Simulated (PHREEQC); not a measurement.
Part of a PHREEQC output (ion-association model, wateq4f.dat) (species under 1e-09 mol/kgw left out):

```
Initial solution 1.

-----------------------------Solution composition------------------------------

	Elements           Molality       Moles

	F                 7.740e-03   7.740e-03
	K                 1.200e-03   1.200e-03
	P                 9.200e-02   9.200e-02
	Tma               2.400e-04   2.400e-04

----------------------------Description of solution----------------------------

                                       pH  =   1.676      Charge balance
                                       pe  =   4.000
                        Activity of water  =   0.998
                 Ionic strength (mol/kgw)  =   2.537e-02
                       Mass of water (kg)  =   1.000e+00
                 Total alkalinity (eq/kg)  =  -9.830e-02
                       Temperature (°C)  =  25.00
                  Electrical balance (eq)  =  -6.762e-13
 Percent error, 100*(Cat-|An|)/(Cat+|An|)  =  -0.00
                               Iterations  =  12
                                  Total H  = 1.112947e+02
                                  Total O  = 5.587422e+01

----------------------------Distribution of species----------------------------

                                               Log       Log       Log    mole V
   Species          Molality    Activity  Molality  Activity     Gamma  cm³/mol

   H+              2.393e-02   2.107e-02    -1.621    -1.676    -0.055      0.00
   H2O             5.551e+01   9.979e-01     1.744    -0.001     0.000     18.07
F             7.740e-03
   HF              7.186e-03   7.229e-03    -2.143    -2.141     0.003     (0)
   F-              2.679e-04   2.287e-04    -3.572    -3.641    -0.069     (0)
   H2F2            1.354e-04   1.362e-04    -3.868    -3.866     0.003     (0)
   HF2-            7.430e-06   6.344e-06    -5.129    -5.198    -0.069     (0)
K             1.200e-03
   K+              1.200e-03   1.025e-03    -2.921    -2.989    -0.068     (0)
P             9.200e-02
   H3PO4           6.690e-02   6.730e-02    -1.175    -1.172     0.003     (0)
   H2PO4-          2.510e-02   2.169e-02    -1.600    -1.664    -0.063     (0)
   HPO4-2          1.156e-07   6.390e-08    -6.937    -7.194    -0.258     (0)
Tma           2.400e-04
   Tma+            2.400e-04   2.056e-04    -3.620    -3.687    -0.067     (0)

------------------------------Saturation indices-------------------------------

  Phase               SI** log IAP   log K(298 K,   1 atm)

  H2(g)           -11.35    -14.50   -3.15  H2
  H2O(g)           -1.51     -0.00    1.51  H2O
  O2(g)           -60.48    -63.38   -2.89  O2

**For a gas, SI = log10(fugacity). Fugacity = pressure * phi / 1 atm.
  For ideal gases, phi = 1.
```

Task: What share of the F does its main species hold, and what mean charge does dissolved F carry?

Result: HF holds 93 % of the F; over all its species the charge per F is -0.04.

Precipitation was switched off in this run. Species that the database lacks are ignored. (CH3)4N+ isn't in the database: it is added as a free cation with an ion size of 4 Å. H3PO4, which wateq4f.dat lacks, is added to it with the constant of phreeqc.dat. Rows of some solids may be left out of the saturation table. The pe isn't typed and stays at its default of 4, so the indices of metals, sulfur and redox gases mean little.
